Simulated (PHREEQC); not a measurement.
PHREEQC input (ion-association model, phreeqc.dat):

```
SOLUTION 1
  temp 76
  units mol/kgw
  pH 7 charge
  S(6) 0.2443
  Na 0.248671
  Cl 7.1e-05
END
```

Output (species under 1e-10 mol/kgw left out):

```
Initial solution 1.

-----------------------------Solution composition------------------------------

	Elements           Molality       Moles

	Cl                7.100e-05   7.100e-05
	Na                2.487e-01   2.487e-01
	S(6)              2.443e-01   2.443e-01

----------------------------Description of solution----------------------------

                                       pH  =   1.392      Charge balance
                                       pe  =   4.000
    Specific Conductance (µS/cm,  76°C)  = 78346
                        Density (g/cm³)  =   0.99415
                               Volume (L)  =   1.03548
                        Activity of water  =   0.991
                 Ionic strength (mol/kgw)  =   3.308e-01
                       Mass of water (kg)  =   1.000e+00
                 Total alkalinity (eq/kg)  =  -2.400e-01
                       Temperature (°C)  =  76.00
                  Electrical balance (eq)  =   3.451e-13
 Percent error, 100*(Cat-|An|)/(Cat+|An|)  =   0.00
                               Iterations  =   9
                                  Total H  = 1.112524e+02
                                  Total O  = 5.648342e+01

----------------------------Distribution of species----------------------------

                                               Log       Log       Log    mole V
   Species          Molality    Activity  Molality  Activity     Gamma  cm³/mol

   H+              5.326e-02   4.054e-02    -1.274    -1.392    -0.118      0.00
   H2O             5.551e+01   9.910e-01     1.744    -0.004     0.000     18.49
Cl            7.100e-05
   Cl-             7.100e-05   4.634e-05    -4.149    -4.334    -0.185     18.32
Na            2.487e-01
   Na+             2.343e-01   1.642e-01    -0.630    -0.785    -0.154      0.63
   NaSO4-          1.433e-02   9.936e-03    -1.844    -2.003    -0.159     15.58
S(6)          2.443e-01
   HSO4-           1.867e-01   1.321e-01    -0.729    -0.879    -0.150     42.10
   SO4-2           4.324e-02   9.161e-03    -1.364    -2.038    -0.674     18.62
   NaSO4-          1.433e-02   9.936e-03    -1.844    -2.003    -0.159     15.58

------------------------------Saturation indices-------------------------------

  Phase               SI** log IAP   log K(349 K,   1 atm)

  H2(g)           -10.99    -14.12   -3.13  H2
  H2O(g)           -0.41     -0.00    0.40  H2O
  Halite           -6.72     -5.12    1.61  NaCl
  O2(g)           -46.99    -50.09   -3.10  O2

**For a gas, SI = log10(fugacity). Fugacity = pressure * phi / 1 atm.
  For ideal gases, phi = 1.
```

No solid was allowed to form. Complexes and solids missing from the database can't appear. Away from 25 °C the constants follow the database's enthalpies or fits; those with neither stay at their 25 °C values. Rows of some solids may be left out of the saturation table. The pe isn't typed and stays at its default of 4, so the indices of metals, sulfur and redox gases mean little. Solids whose constants lack an enthalpy keep their 25 °C log K in the table.
